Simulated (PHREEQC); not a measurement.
0.99 g of hydrous ferric oxide (600 m²/g; 0.2 weak and 0.005 strong sites per Fe, Dzombak-Morel constants, diffuse double layer) in 1 kg of water with 0.1 mol/kgw of an inert sodium salt and 0.00068 mol/kgw NaH2PO4 and 4e-06 mol/kgw PbCl2, at 25 °C; the pH is set by adding NaOH or the inert anion's acid. Oxygen is held at 0.21 atm. No CO2 enters from the air. Precipitation was switched off in this run.

Base run: PHREEQC, ion-association model, wateq4f.dat. Each further column changes one thing. The table gives P sorbed (%).

| pH | base | no electrostatic term (-no_edl) | background salt from 0.1 to 0.01 mol/kgw | oxide from 0.99 to 5 g/kgw | 0.00025 mol/kgw NiCl2 added |
|---|---|---|---|---|---|
| 3 | 100.0 | 96.9 | 100.0 | 100.0 | 100.0 |
| 3.67 | 100.0 | 97.1 | 100.0 | 100.0 | 100.0 |
| 4.33 | 100.0 | 97.2 | 100.0 | 100.0 | 100.0 |
| 5.67 | 100.0 | 98.1 | 100.0 | 100.0 | 100.0 |
| 6.33 | 99.9 | 98.9 | 100.0 | 100.0 | 99.9 |
| 7 | 99.7 | 99.4 | 99.8 | 100.0 | 99.7 |
| 7.67 | 97.5 | 99.4 | 98.2 | 100.0 | 97.9 |
| 8.33 | 83.7 | 99.1 | 85.4 | 99.5 | 86.3 |
| 9.67 | 23.4 | ___ | 19.9 | 66.9 | 30.0 |
| 10.33 | 5.4 | 83.6 | 3.5 | ___ | ___ |
| 11 | 0.7 | 53.0 | 0.4 | 3.5 | 1.1 |

**Question.** What belongs in the gaps?

**Answer.** 
- 9.67, no electrostatic term (-no_edl): 95.3
- 10.33, oxide from 0.99 to 5 g/kgw: 22.4
- 10.33, 0.00025 mol/kgw NiCl2 added: 7.9

H3PO4, which wateq4f.dat lacks, is added to it with the constant of phreeqc.dat. The database has no phosphate complexes of Pb. The oxide is taken as insoluble; below pH 4 it would dissolve. In at least one series the solution becomes supersaturated in solids that the run did not let form, among them Ni(OH)2. The database has no phosphate complexes of Pb, Ni.
